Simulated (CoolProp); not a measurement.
The fluid at 364.87 K and 2.77 MPa is throttled through a valve to 0.541 MPa with no heat exchange. The same conditions are run with several fluids, on thermodynamics alone (safety and materials aside).

The numbers come from the reference Helmholtz-energy equation of state of each fluid (R1233zd(E): Akasaka 2022; isopentane: Lemmon 2006; diethyl ether: Thol 2014; n-butane: Bücker 2006; n-decane: Lemmon 2006) in CoolProp.

**Question.** Rank R1233zd(E), isopentane, diethyl ether, n-butane, n-decane by temperature change (K), highest first.

**Answer.** n-decane (+0.8), diethyl ether (+0.2), isopentane (-4.6), R1233zd(E) (-19.6), n-butane (-38.3)

| fluid | final phase | final density (kg/m³) |
|---|---|---|
| R1233zd(E) | two-phase, vapour fraction 0.158 | 159 |
| isopentane | two-phase, vapour fraction 0.045 | 213 |
| diethyl ether | two-phase, vapour fraction 0.000 | 614 |
| n-butane | two-phase, vapour fraction 0.321 | 39.5 |
| n-decane | liquid | 674 |
